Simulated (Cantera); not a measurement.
An adiabatic, constant-volume homogeneous reactor starts with C2H4 : O2 : N2 = 1 : 1.25 : 5 (molar parts), at 1800 K and 1.01 bar. Integrator tolerance rtol = 1e-08.

Computed with Cantera and GRI-Mech 3.0 (53 species, 325 reactions). GRI-Mech 3.0 was tuned for natural gas; its chemistry of ethylene as a main component is partial and can be far from experiment. Above 3000 K some thermodynamic fits are extrapolated.

What does this change do: 0.19 parts CO2 added?


```csv
quantity,before,after
time of steepest temperature rise,10.9 µs,11.1 µs
temperature at 0.500 s,3017 K,2984 K
equilibrium temperature,3017 K,2984 K
x(C2H4) at 0.500 s,<1e-12 (gas-phase equilibrium <1e-12),<1e-12 (gas-phase equilibrium <1e-12)
x(O2) at 0.500 s,7.68e-5 (gas-phase equilibrium 7.68e-5),0.000136 (gas-phase equilibrium 0.000136)
x(CH3) at 0.500 s,2.27e-10 (gas-phase equilibrium 2.46e-10),1.33e-10 (gas-phase equilibrium 1.47e-10)
x(OH) at 0.500 s,0.00402 (gas-phase equilibrium 0.00402),0.00500 (gas-phase equilibrium 0.00500)
x(CO) at 0.500 s,0.209 (gas-phase equilibrium 0.209),0.221 (gas-phase equilibrium 0.221)
```
